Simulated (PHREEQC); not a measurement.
Predominance of Mn at 25 °C: total Mn 4e-06 mol/kgw, in an inert sodium salt; pH is set by adding NaOH or an inert acid, and the ionic strength runs from 0.010 to 0.41 mol/kgw over the map. No CO2 enters from the air. The second axis is log10 of total C(4) in mol/kgw; Mn is present as Mn(2), closed to oxygen. Only these solids could form: Rhodochrosite, Pyrochroite.  Each point names the form that holds most of the Mn.

Computed with PHREEQC (ion-association model, wateq4f.dat).

```
log total C(4) | pH from 2 to 12 in steps of 0.62
    -1 | 11111114422222222
 -1.42 | 11111111422222222
 -1.83 | 11111111122222223
 -2.25 | 11111111122222223
 -2.67 | 11111111112222223
 -3.08 | 11111111111222223
  -3.5 | 11111111111222233
 -3.92 | 11111111111122233
 -4.33 | 11111111111112233
 -4.75 | 11111111111111333
 -5.17 | 11111111111111333
 -5.58 | 11111111111111333
    -6 | 11111111111111333
```

Key: 1 = Mn+2, 2 = Rhodochrosite (solid), 3 = Pyrochroite (solid), 4 = MnHCO3+.

Phases and species missing from the database can't appear, and slow reactions may keep a real system off this map.
